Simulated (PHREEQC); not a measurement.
Predominance of Fe at 25 °C: total Fe 1e-07 mol/kgw, Br 0.00029, in an inert sodium salt; pH is set by adding NaOH or an inert acid, and the ionic strength runs from 0.0019 to 0.14 mol/kgw over the map. No CO2 enters from the air. The second axis is pe, inside the stability field of water, with full redox equilibrium. Only these solids could form: Hematite, Magnetite.  Each point names the form that holds most of the Fe.

Computed with PHREEQC (ion-association model, wateq4f.dat).

Question: Which form predominates at each of these points? (1) pH 13, pe -11.5 (Eh -0.68 V); (2) pH 1, pe 6.5 (Eh 0.38 V); (3) pH 2, pe 8 (Eh 0.47 V); (4) pH 13, pe 5 (Eh 0.30 V).

Answer: (1) Magnetite (solid); (2) Fe+2; (3) Fe+2; (4) Hematite (solid).

Phases and species missing from the database can't appear, and slow reactions may keep a real system off this map.  Solid Fe(OH)2 and iron metal are not in the database. Bromine and chlorine redox is not in the database.
